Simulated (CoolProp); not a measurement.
The fluid at 465.08 K and 1.65 MPa flows at 0.2 m/s in a round tube of 4.6 mm bore and 45 µm roughness, fully developed (64/Re and Nu = 3.66 if laminar; Colebrook and Gnielinski if turbulent). The same conditions are run with several fluids, on thermodynamics alone (safety and materials aside).

Computed with CoolProp (reference Helmholtz-energy equation of state of each fluid (ethanol: Schroeder 2014; R407C: Lemmon 2003; R22: Kamei 1995; CHF3 (R23): Penoncello 2003)). Blends and air are pseudo-pure fits.

```
fluid       Reynolds number  Darcy friction factor  pressure drop (Pa/m)  heat-transfer coefficient (W/(m² K))  mass flow (kg/h)
----------  ---------------  ---------------------  --------------------  ------------------------------------  ----------------
ethanol                1530                 0.0419                  4.21                                  30.1             0.276
R407C                  1830                 0.0350                  5.90                                  21.5             0.463
R22                    1680                 0.0380                  6.43                                  19.7             0.465
CHF3 (R23)             1260                 0.0508                  6.75                                  19.2             0.366
```

Transport values come from each fluid's own correlations; those of R22 are estimates that may be off by 10 % or more.
